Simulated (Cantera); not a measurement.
Input (Python, Cantera):

```python
import numpy as np
import cantera as ct

gas = ct.Solution("gri30.yaml")
gas.TPX = 498, 1000000, {'C2H6': 1, 'O2': 6.6, 'N2': 24.8, 'H2': 0.14}
inlet = ct.Reservoir(gas, clone=True)
gas.equilibrate("HP")  # start burning
reactor = ct.IdealGasConstPressureReactor(gas, energy="on", clone=False)
exhaust = ct.Reservoir(gas, clone=True)
tau = [0.11, 0.035, 0.011, 0.0035, 0.0011, 0.00035, 0.00011, 3.5e-05, 1.1e-05][0]
for a, b in ((inlet, reactor), (reactor, exhaust)):
    ct.MassFlowController(a, b, mdot=lambda t: reactor.mass / tau)
net = ct.ReactorNet([reactor])
show = ['C2H6', 'O2', 'H', 'O', 'CH2', 'H2']

rows = []
print(f"{'tau/s':>10s}{'T/K':>9s}" + "".join(f"{s:>11s}" for s in show))
for tau in [0.11, 0.035, 0.011, 0.0035, 0.0011, 0.00035, 0.00011, 3.5e-05, 1.1e-05]:
    net.initial_time = 0.0
    net.advance(30 * tau)
    before = gas.X
    net.advance(40 * tau)
    drift = np.max(np.abs(gas.X - before) / (gas.X + 1e-9))
    rows.append([gas.T, *gas[show].X, drift])
    print(f"{tau:10.3e}{gas.T:9.1f}" + "".join(f"{x:11.3e}" for x in gas[show].X))
```

Output:

```
     tau/s      T/K       C2H6         O2          H          O        CH2         H2
 1.100e-01   1745.9  5.611e-07  9.187e-02  3.823e-07  1.220e-05  1.128e-09  7.702e-06
 3.500e-02   1744.4  1.411e-06  9.192e-02  8.925e-07  2.016e-05  3.251e-09  1.440e-05
 1.100e-02   1741.5  3.371e-06  9.203e-02  2.415e-06  3.757e-05  9.508e-09  2.941e-05
 3.500e-03   1735.5  7.765e-06  9.230e-02  6.771e-06  7.238e-05  2.834e-08  6.169e-05
 1.100e-03   1722.4  1.828e-05  9.299e-02  1.899e-05  1.375e-04  8.852e-08  1.336e-04
 3.500e-04   1691.0  4.753e-05  9.488e-02  4.849e-05  2.296e-04  2.735e-07  3.031e-04
 1.100e-04    498.0  3.073e-02  2.028e-01  3.940e-26  7.978e-29  7.192e-35  4.302e-03
 3.500e-05    498.0  3.073e-02  2.028e-01  3.940e-26  7.535e-29  3.142e-37  4.302e-03
 1.100e-05    498.0  3.073e-02  2.028e-01  3.938e-26  6.410e-29 -4.361e-37  4.302e-03
```

Cantera simulation using GRI-Mech 3.0 (53 species, 325 reactions); the numbers are that mechanism's predictions, not measurements.
